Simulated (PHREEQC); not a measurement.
Solution (25 °C): 3.7 mmol/kgw H3PO4, 0.15 mmol/kgw HCl and 0.0071 mmol/kgw H4SiO4. Closed to the air; pH follows from the charge balance.

All values are PHREEQC results (ion-association model, phreeqc.dat), not measurements.

Each row changes one thing in this solution. No solid was allowed to form.

```tsv
case	pH	ionic strength (mol/kgw)	H2PO4- (mol/kgw)	H3PO4 (mol/kgw)	HPO4-2 (mol/kgw)	SI of Quartz (SiO2)
as made	2.57	0.00284	0.00269	0.00101	7.38e-8	-1.17
H4SiO4 replaced by H2SiF6 at the same molality	2.57	…	0.00269	0.00101	7.36e-8	-1.17
HCl left out	2.59	0.00272	0.00272	0.000978	7.76e-8	-1.17
diluted 100-fold with water	4.42	3.84e-5	3.67e-5	2.05e-7	6.12e-8	-3.17
HCl replaced by (CH3)4NCl at the same molality	2.59	0.00287	0.00272	…	7.80e-8	-1.17
0.0067 mol/kgw Na2SO4 added	2.69	0.0212	…	0.000771	1.34e-7	-1.17
```

### Question
What belongs in the gaps?

### Answer

- H4SiO4 replaced by H2SiF6 at the same molality, ionic strength (mol/kgw): 0.00285
- HCl replaced by (CH3)4NCl at the same molality, H3PO4 (mol/kgw): 0.000976
- 0.0067 mol/kgw Na2SO4 added, H2PO4- (mol/kgw): 0.00293

Complexes and solids missing from the database can't appear.
